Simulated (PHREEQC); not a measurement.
Alkaline etch or developer with metal-bearing waste water (model solution)

Solution A (27 mmol/kgw TMAH, 7.6 mmol/kgw CO2 and 0.069 mmol/kgw Na2CO3) is mixed with solution B (0.0034 mol CuSO4, 0.0096 mol H3AsO4 and 0.013 mol H2SO4 per kg of water) at 25 °C; shares are by mass of water, 1 kg in all. O2 is buffered at 0.21 atm. CO2 from the air is kept out. Nothing may precipitate in this run.

The series has 11 steps of share of solution B, from 0 to 1.

The numbers come from PHREEQC with the ion-association model, wateq4f.dat.

Problem. Between which two steps does the pH jump most, and from what to what?

Solution. Between share of solution B = 0.4 and 0.5: from 5.91 to 2.71.

Along this series the solution becomes supersaturated in solids that the run did not let form, among them Cu(OH)2, Malachite, Brochantite, Antlerite, Cu3(AsO4)2:6w. Complexes and solids missing from the database can't appear. (CH3)4N+ isn't in the database: it is added as a free cation with an ion size of 4 Å. The database has no arsenate complexes of Cu. The database's constant for dissolved Cu(OH)2 is higher than later reviews accept.
